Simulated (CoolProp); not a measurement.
A simple Rankine cycle with R1234ze(Z): condensing at 326.15 K, boiler at 1.44 MPa, turbine inlet 439 K, turbine efficiency 0.9, pump efficiency 0.7, no recuperator. Each further row changes one setting.

Model: reference Helmholtz-energy equation of state, Akasaka 2019, in CoolProp.

| case | thermal efficiency (%) | net work (kJ/kg) | heat in (kJ/kg) | turbine exit temperature (K) | volume ratio over the turbine |
|---|---|---|---|---|---|
| as stated | 9.9 | … | 291 | 399.2 | … |
| condensing temperature 318.15 K | 11.4 | 34.4 | … | … | 4.25 |
| boiler pressure 1.01 MPa | … | … | 297 | 411.9 | 2.34 |
| turbine efficiency 0.8 | … | … | 291 | 402.4 | 3.42 |

### Question
What belongs in the gaps?

### Answer

- as stated, net work (kJ/kg): 28.8
- as stated, volume ratio over the turbine: 3.39
- condensing temperature 318.15 K, heat in (kJ/kg): 301
- condensing temperature 318.15 K, turbine exit temperature (K): 392.4
- boiler pressure 1.01 MPa, thermal efficiency (%): 7.3
- boiler pressure 1.01 MPa, net work (kJ/kg): 21.5
- turbine efficiency 0.8, thermal efficiency (%): 8.8
- turbine efficiency 0.8, net work (kJ/kg): 25.5
